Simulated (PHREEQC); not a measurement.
Solution (51 °C): 8.1 mmol/kgw Al(NO3)3. Closed to the air; pH follows from the charge balance.

Model: ion-association model, wateq4f.dat, run in PHREEQC.

Give the saturation index SI = log(IAP/K) of Gibbsite (Al(OH)3), Boehmite (AlOOH), Al(OH)3(a) (Al(OH)3), before anything precipitates. Which could form?

Gibbsite +0.58; Boehmite +0.42; Al(OH)3(a) -1.89. Supersaturated: Gibbsite, Boehmite. (pH 3.37.)

At this temperature some constants are extrapolated from 25 °C, and those without enthalpy data are left unchanged.
